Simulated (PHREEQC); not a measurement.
Predominance of As at 25 °C: total As 7e-07 mol/kgw, F 0.00034, in an inert sodium salt; pH is set by adding NaOH or an inert acid, and the ionic strength runs from 0.0020 to 0.14 mol/kgw over the map. No CO2 enters from the air. The second axis is pe, inside the stability field of water, with full redox equilibrium. The run lets Arsenolite, As_native precipitate or redissolve, and no other solid.  Each point names the form that holds most of the As.

All values are PHREEQC results (ion-association model, wateq4f.dat), not measurements.

### Question
At pe = -4, how does the predominant form change with pH (grid from 5 to 13, step 1)?

### Answer
As_native (solid) at pH 5 to 6; H3AsO3 (aq) at pH 7 to 9; HAsO4-2 at pH 10 to 11; AsO4-3 at pH 12 to 13.

### Question
At pe = 4, how does the predominant form change with pH (grid from 1 to 13, step 1)?

### Answer
H3AsO3 (aq) at pH 1 to 4; H2AsO4- at pH 5 to 7; HAsO4-2 at pH 8 to 11; AsO4-3 at pH 12 to 13.

Phases and species missing from the database can't appear, and slow reactions may keep a real system off this map.
